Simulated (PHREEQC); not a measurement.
Part of a PHREEQC output (ion-association model, wateq4f.dat) (species under 1e-09 mol/kgw left out):

```
Initial solution 1.

-----------------------------Solution composition------------------------------

	Elements           Molality       Moles

	Na                9.300e-02   9.300e-02
	S(6)              9.300e-02   9.300e-02

----------------------------Description of solution----------------------------

                                       pH  =   1.456      Charge balance
                                       pe  =   4.000
                        Activity of water  =   0.996
                 Ionic strength (mol/kgw)  =   1.697e-01
                       Mass of water (kg)  =   1.000e+00
                 Total alkalinity (eq/kg)  =  -9.300e-02
                       Temperature (°C)  =  20.00
                  Electrical balance (eq)  =   2.873e-15
 Percent error, 100*(Cat-|An|)/(Cat+|An|)  =   0.00
                               Iterations  =   9
                                  Total H  = 1.111054e+02
                                  Total O  = 5.587822e+01

----------------------------Distribution of species----------------------------

                                               Log       Log       Log    mole V
   Species          Molality    Activity  Molality  Activity     Gamma  cm³/mol

   H+              4.347e-02   3.501e-02    -1.362    -1.456    -0.094      0.00
   H2O             5.551e+01   9.962e-01     1.744    -0.002     0.000     18.05
Na            9.300e-02
   Na+             8.790e-02   6.629e-02    -1.056    -1.179    -0.123     (0)
   NaSO4-          5.100e-03   3.864e-03    -2.292    -2.413    -0.121     (0)
S(6)          9.300e-02
   HSO4-           4.953e-02   3.675e-02    -1.305    -1.435    -0.130     (0)
   SO4-2           3.837e-02   1.201e-02    -1.416    -1.920    -0.504     (0)
   NaSO4-          5.100e-03   3.864e-03    -2.292    -2.413    -0.121     (0)

------------------------------Saturation indices-------------------------------

  Phase               SI** log IAP   log K(293 K,   1 atm)

  H2(g)           -10.91    -14.04   -3.13  H2
  H2O(g)           -1.64     -0.00    1.64  H2O
  Mirabilite       -2.94     -4.29   -1.35  Na2SO4:10H2O
  O2(g)           -63.09    -65.95   -2.85  O2
  Thenardite       -4.11     -4.28   -0.17  Na2SO4

**For a gas, SI = log10(fugacity). Fugacity = pressure * phi / 1 atm.
  For ideal gases, phi = 1.
```

Question: What share of the S does its main species hold, and what mean charge does dissolved S carry?

Answer: HSO4- holds 53 % of the S; over all its species the charge per S is -1.41.

No solid was allowed to form. Complexes and solids missing from the database can't appear. Rows of some solids may be left out of the saturation table. The pe isn't typed and stays at its default of 4, so the indices of metals, sulfur and redox gases mean little.
